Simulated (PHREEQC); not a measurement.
0.025 mol of Quartz (SiO2) reacts with 1 kg of water at 25 °C by the database's rate law, with 11 m² per mol, salt factor 1. O2 is buffered at 0.21 atm. The system is closed to CO2. Precipitation was switched off in this run.

Computed with PHREEQC (ion-association model, phreeqc.dat).

| time (s) | dissolved Si (mol/kgw) | SI of Quartz |
|---|---|---|
| 1880000 | 1.05e-8 | -4.00 |
| 3750000 | 2.10e-8 | -3.70 |
| 5620000 | 3.14e-8 | -3.52 |
| 7500000 | 4.19e-8 | -3.40 |
| 9380000 | 5.24e-8 | -3.30 |
| 1.12e7 | 6.28e-8 | -3.22 |
| 1.31e7 | 7.33e-8 | -3.16 |
| 1.69e7 | 9.43e-8 | -3.05 |
| 1.88e7 | 1.05e-7 | -3.00 |
| 2.06e7 | 1.15e-7 | -2.96 |
| 2.25e7 | 1.26e-7 | -2.92 |
| 2.44e7 | 1.36e-7 | -2.89 |
| 2.62e7 | 1.47e-7 | -2.85 |
| 2.81e7 | 1.57e-7 | -2.82 |
| 3.00e7 | 1.68e-7 | -2.80 |

Complexes and solids missing from the database can't appear.
